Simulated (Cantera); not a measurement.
Cantera run:

```python
import numpy as np
import cantera as ct

gas_names = [...]  # 139 gases of nasa_gas.yaml made of C, H, N, O, Ti
cond_names = """
    C(gr) C6H6(L) C7H8(L) C8H18(L),n-octa H2O(s) H2O(L) Ti(a) Ti(b) Ti(L) TiC(s) TiC(L) TiN(s) TiN(L)
    TiO(a) TiO(b) TiO(L) TiO2(ru) TiO2(L) Ti2O3(a) Ti2O3(b) Ti2O3(L) Ti3O5(a) Ti3O5(b) Ti3O5(L) Ti4O7(s)
    Ti4O7(L)
""".split()


# ... load() reads the species with a 1 bar reference pressure and builds the phases ...
atoms = {
    'Ti(NMe2)4': {'Ti': 1, 'C': 8, 'H': 24, 'N': 4},
    'O2': {'O': 2},
}
top_T = {'C(gr)': 4500}  # K; cautious upper limits of use, not melting points


# ... equilibrate(T, P, feed) seeds the gas with the atoms and calls Mixture.equilibrate('TP', solver="gibbs", rtol=1e-10, max_steps=50000) ...
results = []
feed = {'Ti(NMe2)4': 1, 'O2': 0.22}  # mol
P = 10000  # Pa
for T in [1100, 1200, 1300, 1400, 1500, 1600, 1700, 1800, 1900]:
    mix = equilibrate(T, P, feed)
    results.append((T, P, feed, dict(zip(mix.species_names, mix.species_moles))))

top = {s: max(r[3][s] / sum(r[3][g] for g in gas_names) for r in results) for s in gas_names}
cols = sorted((s for s in top if top[s] > 0.0001), key=lambda s: -top[s])[:6]
seen = [c for c in cond_names if any(r[3].get(c, 0) > 1e-12 for r in results)]
print("log10 of partial pressures in bar; condensed amounts in mol")
print(f"{'T/K':>10s}" + "".join(f"{s[:9]:>10s}" for s in cols + seen))
for T, P, feed, n in results:
    ng = sum(n[g] for g in gas_names)
    print(f"{T:10.4g}" + "".join(f"{np.log10(max(n[s] / ng * P / 1e5, 1e-99)):10.3f}" for s in cols)
          + "".join(f"{n.get(c, 0):10.4g}" for c in seen))
```

Result:

```
log10 of partial pressures in bar; condensed amounts in mol
       T/K        H2        N2        CO       HCN       CH4         H     C(gr)    TiC(s)    TiN(s)  Ti4O7(s)
      1100    -1.063    -1.948    -2.734    -6.158    -3.570    -8.119     7.708         0    0.8951   0.02623
      1200    -1.066    -1.968    -2.501    -5.644    -3.933    -7.238     7.544         0         1         0
      1300    -1.065    -1.968    -2.501    -5.201    -4.235    -6.489     7.551         0         1         0
      1400    -1.065    -1.968    -2.501    -4.821    -4.495    -5.846     7.553         0         1         0
      1500    -1.065    -1.969    -2.501    -4.493    -4.721    -5.287     7.553         0         1         0
      1600    -1.081    -1.860    -2.516    -4.159    -4.949    -4.805     6.547         1         0         0
      1700    -1.081    -1.861    -2.516    -3.907    -5.122    -4.372     6.539         1         0         0
      1800    -1.082    -1.862    -2.516    -3.684    -5.277    -3.987     6.524         1         0         0
      1900    -1.083    -1.864    -2.517    -3.485    -5.415    -3.642     6.501         1         0         0
```

Cantera equilibrium calculation (NASA polynomials, part measured and part estimated; ideal gas, pure solids and liquids). The feed counts by its element totals alone. Mutual solubility and eutectic melting of coexisting phases are not modelled. TiN, TiC: taken at fixed stoichiometry. Condensed phases not in the tables: Magnéli phases beyond Ti4O7, solid solutions among these carbides, nitrides and lower oxides.
